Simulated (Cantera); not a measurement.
Feed: 1 mol CH3F, a varied amount of Si, 0.25 mol H2, equilibrated at 0.133 bar.

Method: chemical equilibrium by Gibbs-energy minimisation in Cantera with the NASA 1993 tables (ideal gas, pure condensed phases). Candidate condensed phases: C, C6H6, C7H8, C8H18, Si, SiC; 113 gas species. The tables' values for SiF2, SiF3 are old estimates. Kinetics and transport are ignored.

Stable condensed phases, one row left out:

```
T in °C \ n(Si) in mol
         0.038 0.063 0.087  0.11  0.14  0.16  0.19  0.21  0.24  0.26  0.28
   2825      A     A     A     A     A     A     A     A     A     A     A
   2625      A     A     A     A     A     A     A     A     A     A     A
   2425      A     A     A     A     A     A     A     A     A     A     A
   2225      A     A     A     A     A     A     A     A     A     A     A
   2025      A     A     A     A     A     A     A     A     A     A     A
   1825      A     A     A     A     A     A     A     A     A     A     A
   1425      A     A     A     A     A     A     A     A     A     B     B
   1225      A     A     A     A     A     A     A     A     A     B     B
   1025      A     A     A     A     A     A     A     A     A     B     B
    825      A     A     A     A     A     A     A     A     A     B     B
```

A: C; B: C + SiC.

### Question
Give the row for 1625 °C.

### Answer
0.038: C; 0.063: C; 0.087: C; 0.11: C; 0.14: C; 0.16: C; 0.19: C; 0.21: C; 0.24: C; 0.26: C; 0.28: C + SiC.
